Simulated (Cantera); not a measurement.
Input (Python, Cantera):

```python
import numpy as np
import cantera as ct

gas = ct.Solution("gri30.yaml")
gas.TPX = 1525, 190000, {'C2H6': 0.023, 'O2': 0.0093, 'N2': 1}
reactor = ct.IdealGasConstPressureReactor(gas, energy="off", clone=False)
net = ct.ReactorNet([reactor])
net.rtol, net.atol = 1e-08, 1e-18
show = ['C2H6', 'O2', 'H', 'H2', 'C2H4']
times = np.geomspace(2e-05, 5, 12)

steps = ct.SolutionArray(gas, extra=["t"])
rows = []
print(f"{'t/s':>10s}{'T/K':>9s}{'P/Pa':>11s}" + "".join(f"{s:>11s}" for s in show))
for t in times:
    while net.time < t:
        t_next = net.step()
        steps.append(gas.state, t=t_next)
    rows.append([np.interp(t, steps.t, y) for y in (steps.T, steps.P, *steps(*show).X.T)])
    print(f"{t:10.3e}{rows[-1][0]:9.1f}{rows[-1][1]:11.4g}" + "".join(f"{x:11.3e}" for x in rows[-1][2:]))
rate = np.gradient(steps.T, steps.t)
print("integrator steps:", len(steps.t))
if steps.T.max() > steps.T[0] + 200:
    print(f"time of steepest temperature rise: {steps.t[rate.argmax()]:.4e} s")
gas.TPX = 1525, 190000, {'C2H6': 0.023, 'O2': 0.0093, 'N2': 1}
gas.equilibrate("TP")
print(f"equilibrium (TP): T = {gas.T:.1f} K  " + "  ".join(f"{s} {gas[s].X[0]:.3e}" for s in show))
```

Result:

```
       t/s      T/K       P/Pa       C2H6         O2          H         H2       C2H4
 2.000e-05   1525.0    1.9e+05  2.063e-02  8.927e-03  2.950e-05  9.464e-04  1.046e-03
 6.191e-05   1525.0    1.9e+05  1.478e-02  8.420e-03  4.355e-05  5.622e-03  5.785e-03
 1.916e-04   1525.0    1.9e+05  3.603e-03  6.037e-03  7.093e-05  1.732e-02  1.187e-02
 5.932e-04   1525.0    1.9e+05  1.646e-04  2.248e-03  4.651e-05  2.806e-02  6.025e-03
 1.836e-03   1525.0    1.9e+05  4.167e-05  9.339e-04  2.100e-05  3.184e-02  1.997e-03
 5.684e-03   1525.0    1.9e+05  1.400e-05  3.850e-04  1.020e-05  3.313e-02  5.561e-04
 1.759e-02   1525.0    1.9e+05  4.706e-06  1.216e-04  5.141e-06  3.341e-02  2.430e-04
 5.446e-02   1525.0    1.9e+05  2.086e-06  1.832e-05  3.251e-06  3.358e-02  2.050e-04
 1.686e-01   1525.0    1.9e+05  1.590e-06  1.872e-07  2.982e-06  3.403e-02  2.047e-04
 5.218e-01   1525.0    1.9e+05  1.216e-06  1.511e-13  3.076e-06  3.516e-02  2.119e-04
 1.615e+00   1525.0    1.9e+05  6.936e-07  1.746e-14  3.264e-06  3.729e-02  2.254e-04
 5.000e+00   1525.0    1.9e+05  3.521e-07  1.149e-14  3.483e-06  4.009e-02  2.381e-04
integrator steps: 1907
equilibrium (TP): T = 1525.0 K  C2H6 2.647e-08  O2 2.545e-24  H 3.862e-06  H2 4.994e-02  C2H4 3.899e-05
```

Model: GRI-Mech 3.0 (53 species, 325 reactions), integrated in Cantera. GRI-Mech 3.0 stops at C3 and has no aromatics, soot or wall deposition, so with more carbon than oxygen in the feed, carbon stays in small species such as C2H2 where larger ones or solid carbon would form.
